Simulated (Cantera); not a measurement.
Cantera run, input and output.

```python
import numpy as np
import cantera as ct

gas = ct.Solution("gri30.yaml")
gas.TPX = 1150, 100000, {'C2H4': 0.0055, 'O2': 0.0027, 'N2': 1}
inlet = ct.Reservoir(gas, clone=True)

reactor = ct.IdealGasConstPressureReactor(gas, energy="off", clone=False)
exhaust = ct.Reservoir(gas, clone=True)
tau = [0.91, 0.47, 0.24, 0.13, 0.066, 0.034, 0.018, 0.0092, 0.0048, 0.0025, 0.0013][0]
for a, b in ((inlet, reactor), (reactor, exhaust)):
    ct.MassFlowController(a, b, mdot=lambda t: reactor.mass / tau)
net = ct.ReactorNet([reactor])
show = ['C2H4', 'O2', 'HCN', 'H2', 'H']

rows = []
print(f"{'tau/s':>10s}{'T/K':>9s}" + "".join(f"{s:>11s}" for s in show))
for tau in [0.91, 0.47, 0.24, 0.13, 0.066, 0.034, 0.018, 0.0092, 0.0048, 0.0025, 0.0013]:
    net.initial_time = 0.0
    net.advance(30 * tau)
    before = gas.X
    net.advance(40 * tau)
    drift = np.max(np.abs(gas.X - before) / (gas.X + 1e-9))
    rows.append([gas.T, *gas[show].X, drift])
    print(f"{tau:10.3e}{gas.T:9.1f}" + "".join(f"{x:11.3e}" for x in gas[show].X))
```

Result:

```
     tau/s      T/K       C2H4         O2        HCN         H2          H
 9.100e-01   1150.0  1.485e-03  2.419e-04  1.988e-08  3.786e-03  8.803e-07
 4.700e-01   1150.0  1.806e-03  3.265e-04  2.188e-08  3.448e-03  1.151e-06
 2.400e-01   1150.0  2.178e-03  4.449e-04  2.215e-08  3.060e-03  1.492e-06
 1.300e-01   1150.0  2.543e-03  5.902e-04  2.053e-08  2.677e-03  1.872e-06
 6.600e-02   1150.0  2.959e-03  7.992e-04  1.717e-08  2.237e-03  2.381e-06
 3.400e-02   1150.0  3.362e-03  1.050e-03  1.342e-08  1.808e-03  2.985e-06
 1.800e-02   1150.0  3.733e-03  1.320e-03  1.019e-08  1.417e-03  3.684e-06
 9.200e-03   1150.0  4.101e-03  1.616e-03  7.416e-09  1.042e-03  4.559e-06
 4.800e-03   1150.0  4.430e-03  1.892e-03  5.227e-09  7.280e-04  5.520e-06
 2.500e-03   1150.0  4.727e-03  2.140e-03  3.384e-09  4.702e-04  6.502e-06
 1.300e-03   1150.0  4.982e-03  2.345e-03  1.869e-09  2.733e-04  7.290e-06
```

Detailed kinetics in Cantera: GRI-Mech 3.0 (53 species, 325 reactions). GRI-Mech 3.0 was tuned for natural gas; its chemistry of ethylene as a main component is partial and can be far from experiment. GRI-Mech 3.0 stops at C3 and has no aromatics, soot or wall deposition, so with more carbon than oxygen in the feed, carbon stays in small species such as C2H2 where larger ones or solid carbon would form.
